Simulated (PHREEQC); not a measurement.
PHREEQC input (ion-association model, wateq4f.dat):

```
SOLUTION 1
  temp 80
  units mol/kgw
  pH 7 charge
  Cl 0.001149
  Li 4.9e-05
  S(6) 0.002
  Mg 0.002
END
```

Output (species under 1e-12 mol/kgw left out):

```
Initial solution 1.

-----------------------------Solution composition------------------------------

	Elements           Molality       Moles

	Cl                1.149e-03   1.149e-03
	Li                4.900e-05   4.900e-05
	Mg                2.000e-03   2.000e-03
	S(6)              2.000e-03   2.000e-03

----------------------------Description of solution----------------------------

                                       pH  =   3.114      Charge balance
                                       pe  =   4.000
                        Activity of water  =   1.000
                 Ionic strength (mol/kgw)  =   6.229e-03
                       Mass of water (kg)  =   1.000e+00
                 Total alkalinity (eq/kg)  =  -1.100e-03
                       Temperature (°C)  =  80.00
                  Electrical balance (eq)  =  -3.027e-12
 Percent error, 100*(Cat-|An|)/(Cat+|An|)  =  -0.00
                               Iterations  =   6
                                  Total H  = 1.110135e+02
                                  Total O  = 5.551422e+01

----------------------------Distribution of species----------------------------

                                               Log       Log       Log    mole V
   Species          Molality    Activity  Molality  Activity     Gamma  cm³/mol

   H+              8.353e-04   7.682e-04    -3.078    -3.114    -0.036      0.00
   OH-             3.496e-10   3.180e-10    -9.456    -9.498    -0.041     (0)
   H2O             5.551e+01   9.999e-01     1.744    -0.000     0.000     18.54
Cl            1.149e-03
   Cl-             1.149e-03   1.045e-03    -2.940    -2.981    -0.041     (0)
Li            4.900e-05
   Li+             4.883e-05   4.465e-05    -4.311    -4.350    -0.039     (0)
   LiSO4-          1.684e-07   1.536e-07    -6.774    -6.813    -0.040     (0)
Mg            2.000e-03
   Mg+2            1.402e-03   9.793e-04    -2.853    -3.009    -0.156     (0)
   MgSO4           5.975e-04   5.984e-04    -3.224    -3.223     0.001     (0)
   MgOH+           3.348e-10   3.065e-10    -9.475    -9.514    -0.038     (0)
S(6)          2.000e-03
   SO4-2           1.138e-03   7.882e-04    -2.944    -3.103    -0.159     (0)
   MgSO4           5.975e-04   5.984e-04    -3.224    -3.223     0.001     (0)
   HSO4-           2.647e-04   2.413e-04    -3.577    -3.618    -0.040     (0)
   LiSO4-          1.684e-07   1.536e-07    -6.774    -6.813    -0.040     (0)

------------------------------Saturation indices-------------------------------

  Phase               SI** log IAP   log K(353 K,   1 atm)

  Brucite         -10.53      3.22   13.75  Mg(OH)2
  Epsomite         -4.29     -6.11   -1.82  MgSO4:7H2O
  H2(g)           -14.23    -17.58   -3.35  H2
  H2O(g)           -0.31     -0.00    0.31  H2O
  O2(g)           -39.13    -42.24   -3.11  O2

**For a gas, SI = log10(fugacity). Fugacity = pressure * phi / 1 atm.
  For ideal gases, phi = 1.
```

No solid was allowed to form. At this temperature some constants are extrapolated from 25 °C, and those without enthalpy data are left unchanged. Rows of some solids may be left out of the saturation table. The pe isn't typed and stays at its default of 4, so the indices of metals, sulfur and redox gases mean little. Solids whose constants lack an enthalpy keep their 25 °C log K in the table.
